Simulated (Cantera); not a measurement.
Cantera with NASA thermochemical tables; ideal gases at 1 bar, condensed phases pure. Values are per mole of reaction as written; species without (g) are pure solids or liquids, kept so even where they would boil at 1 bar.

2 CH2Cl2(g) + FeCl2 → Fe + 2 CHCl3(g) + H2(g), with ΔH° = 326.8 kJ and ΔS° = 90.5 J/K at 300 K.

Problem. How far is the shortcut ΔG° ≈ ΔH°(300 K) − T·ΔS°(300 K) from the full temperature-dependent value at 473, 623, 773, 923, 1073, 1223, 1373, 1523 K?

Solution. 
```csv
T (K),shortcut (kJ),full (kJ),difference (kJ),difference in log10 K,condensed phases
473,284.0,283.7,0.3,-0.03,"FeCl2(s), Fe(α)"
623,270.4,269.6,0.8,-0.07,"FeCl2(s), Fe(α)"
773,256.8,255.3,1.5,-0.10,"FeCl2(s), Fe(α)"
923,243.2,240.9,2.3,-0.13,"FeCl2(s), Fe(α)"
1073,229.7,232.1,-2.4,0.12,"FeCl2(l), Fe(α)"
1223,216.1,224.4,-8.3,0.36,"FeCl2(l), Fe(γ)"
1373,202.5,217.0,-14.5,0.55,"FeCl2(l), Fe(γ)"
1523,188.9,210.1,-21.1,0.72,"FeCl2(l), Fe(γ)"
```
The shortcut ignores heat capacities and the phase changes listed.
